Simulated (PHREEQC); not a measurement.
PHREEQC input (ion-association model, wateq4f.dat):

```
SOLUTION 1
  temp 85
  units mol/kgw
  pH 7 charge
  Br 0.018
  Cl 0.112
  Mn(2) 0.056
END
```

Output:

```
Initial solution 1.

-----------------------------Solution composition------------------------------

	Elements           Molality       Moles

	Br                1.800e-02   1.800e-02
	Cl                1.120e-01   1.120e-01
	Mn(2)             5.600e-02   5.600e-02

----------------------------Description of solution----------------------------

                                       pH  =   1.851      Charge balance
                                       pe  =   4.000
                        Activity of water  =   0.997
                 Ionic strength (mol/kgw)  =   1.732e-01
                       Mass of water (kg)  =   1.000e+00
                 Total alkalinity (eq/kg)  =  -1.800e-02
                       Temperature (°C)  =  85.00
                  Electrical balance (eq)  =   2.472e-13
 Percent error, 100*(Cat-|An|)/(Cat+|An|)  =   0.00
                               Iterations  =   9
                                  Total H  = 1.110304e+02
                                  Total O  = 5.550622e+01

----------------------------Distribution of species----------------------------

                                               Log       Log       Log    mole V
   Species          Molality    Activity  Molality  Activity     Gamma  cm³/mol

   H+              1.800e-02   1.410e-02    -1.745    -1.851    -0.106      0.00
   OH-             3.099e-11   2.139e-11   -10.509   -10.670    -0.161     (0)
   H2O             5.551e+01   9.966e-01     1.744    -0.001     0.000     18.60
Br            1.800e-02
   Br-             1.800e-02   1.304e-02    -1.745    -1.885    -0.140     (0)
Cl            1.120e-01
   Cl-             1.055e-01   7.328e-02    -0.977    -1.135    -0.158     (0)
   MnCl+           6.182e-03   4.468e-03    -2.209    -2.350    -0.141     (0)
   MnCl2           1.373e-04   1.429e-04    -3.862    -3.845     0.017     (0)
   MnCl3-          3.991e-06   2.884e-06    -5.399    -5.540    -0.141     (0)
H(0)          1.646e-15
   H2              8.228e-16   8.563e-16   -15.085   -15.067     0.017     (0)
Mn(2)         5.600e-02
   Mn+2            4.968e-02   1.497e-02    -1.304    -1.825    -0.521     (0)
   MnCl+           6.182e-03   4.468e-03    -2.209    -2.350    -0.141     (0)
   MnCl2           1.373e-04   1.429e-04    -3.862    -3.845     0.017     (0)
   MnCl3-          3.991e-06   2.884e-06    -5.399    -5.540    -0.141     (0)
   MnOH+           2.206e-09   1.594e-09    -8.656    -8.797    -0.141     (0)
   Mn(OH)3-        1.158e-31   8.372e-32   -30.936   -31.077    -0.141     (0)
O(0)          0.000e+00
   O2              0.000e+00   0.000e+00   -46.146   -46.129     0.017     (0)

------------------------------Saturation indices-------------------------------

  Phase               SI** log IAP   log K(358 K,   1 atm)

  Birnessite      -30.03     13.57   43.60  MnO2
  H2(g)           -11.70    -15.07   -3.37  H2
  H2O(g)           -0.22     -0.00    0.22  H2O
  Hausmannite     -31.35     17.33   48.67  Mn3O4
  Manganite       -17.62      7.72   25.34  MnOOH
  MnCl2:4H2O       -8.94     -4.10    4.84  MnCl2:4H2O
  Nsutite         -28.99     13.57   42.56  MnO2
  O2(g)           -43.02    -46.13   -3.11  O2
  Pyrochroite     -13.33      1.87   15.20  Mn(OH)2
  Pyrolusite      -19.81     13.57   33.38  MnO2

**For a gas, SI = log10(fugacity). Fugacity = pressure * phi / 1 atm.
  For ideal gases, phi = 1.
```

This is a speciation only: nothing precipitates in the calculation. Complexes and solids missing from the database can't appear. Constants without temperature data keep their 25 °C values here. Rows of some solids may be left out of the saturation table. The pe isn't typed and stays at its default of 4, so the indices of metals, sulfur and redox gases mean little. Solids whose constants lack an enthalpy keep their 25 °C log K in the table.
